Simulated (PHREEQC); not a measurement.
Na2CO3 is added in steps, without added water, to 1 kg of water holding 0.0064 mol CuCl2 and 0.00013 mol Na2SO4, at 20 °C. O2 is buffered at 0.21 atm. The system is closed to CO2. Solids allowed: Tenorite, Malachite, Brochantite, Antlerite, Atacamite, Halite, Mirabilite, Chalcanthite, Nahcolite, Natron. Others were left out.

Base run: PHREEQC, ion-association model, wateq4f.dat. Each further column changes one thing. The table gives Cu+2 (mol/kgw).

```csv
Na2CO3 added (mol),base,CuCl2 from 0.0064 to 0.00704 mol/kgw,Na2SO4 from 0.00013 to 1.3e-05 mol/kgw,CuCl2 from 0.0064 to 0.0128 mol/kgw,no solid may form
0,0.00625,0.00686,0.00628,0.0124,0.00625
0.001875,0.00382,0.00444,0.00385,0.00996,0.00359
0.003125,0.00299,0.00340,0.00301,0.00835,0.00230
0.005,0.00140,0.00200,0.00141,0.00595,0.00101
0.006875,3.43e-5,0.000325,3.41e-5,0.00465,(withheld)
0.008125,1.33e-6,6.96e-6,1.32e-6,0.00399,0.000140
0.01,1.02e-8,1.17e-7,1.02e-8,0.00272,2.59e-5
0.01188,4.75e-9,6.06e-9,4.73e-9,0.00101,(withheld)
0.01312,7.53e-10,4.00e-9,7.47e-10,0.000146,(withheld)
0.015,2.72e-11,(withheld),2.70e-11,(withheld),7.37e-8
```

Question: Complete the blanks.

Answer: 
- 0.006875, no solid may form: 0.000344
- 0.01188, no solid may form: 2.62e-6
- 0.01312, no solid may form: 4.40e-7
- 0.015, CuCl2 from 0.0064 to 0.00704 mol/kgw: 1.73e-10
- 0.015, CuCl2 from 0.0064 to 0.0128 mol/kgw: 4.79e-6

The database's constant for dissolved Cu(OH)2 is higher than later reviews accept.  In at least one series the solution becomes supersaturated in solids that the run did not let form, among them Tenorite, Malachite, Brochantite, Antlerite, Atacamite.
